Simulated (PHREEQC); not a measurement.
Make-up at 25 °C: 9.5 mmol/kgw FeSO4, 5.4 mmol/kgw ZnCl2, 0.31 mmol/kgw NaF and 34 mmol/kgw NaCl. Closed to the air; pH follows from the charge balance.

Model: ion-association model, wateq4f.dat, run in PHREEQC.

Each row changes one thing in this solution. This is a speciation only: nothing precipitates in the calculation.

```tsv
case	pH	ionic strength (mol/kgw)	SO4-2 (mol/kgw)	Zn+2 (mol/kgw)	FeSO4 (mol/kgw)	ZnSO4 (mol/kgw)	SI of Zincite(c) (ZnO)	SI of Melanterite (FeSO4:7H2O)
as made	5.75	0.0762	0.00638	0.00407	0.00152	0.00105	-2.39	-2.86
ZnCl2 from 0.0054 to 0.0027 mol/kgw	___	0.0698	0.00673	0.00199	0.00166	0.000572	-2.46	-2.82
FeSO4 from 0.0095 to 0.00855 mol/kgw	5.75	0.0738	0.00579	0.00413	0.00128	0.000987	___	-2.93
0.0063 mol/kgw SrCl2 added	5.74	0.0930	0.00593	0.00419	0.00128	0.000889	-2.43	-2.93
NaCl from 0.034 to 0.0034 mol/kgw	5.80	0.0443	0.00609	0.00393	0.00191	0.00132	___	___
temperature from 25 to 50 °C	5.51	0.0740	0.00598	0.00378	0.00194	0.00103	-1.67	___
NaCl from 0.034 to 0.017 mol/kgw	5.78	0.0586	0.00625	0.00401	0.00171	0.00118	-2.32	-2.81
```

**Question.** Some entries are withheld; supply them.

**Answer.** 
- ZnCl2 from 0.0054 to 0.0027 mol/kgw, pH: 5.87
- FeSO4 from 0.0095 to 0.00855 mol/kgw, SI of Zincite(c) (ZnO): -2.38
- NaCl from 0.034 to 0.0034 mol/kgw, SI of Zincite(c) (ZnO): -2.26
- NaCl from 0.034 to 0.0034 mol/kgw, SI of Melanterite (FeSO4:7H2O): -2.76
- temperature from 25 to 50 °C, SI of Melanterite (FeSO4:7H2O): -3.19

Some of these states are supersaturated (in Celestite, for instance). Away from 25 °C the constants follow the database's enthalpies or fits; those with neither stay at their 25 °C values. Fluoro complexes past AlF4- and FeF3 are missing from the database.
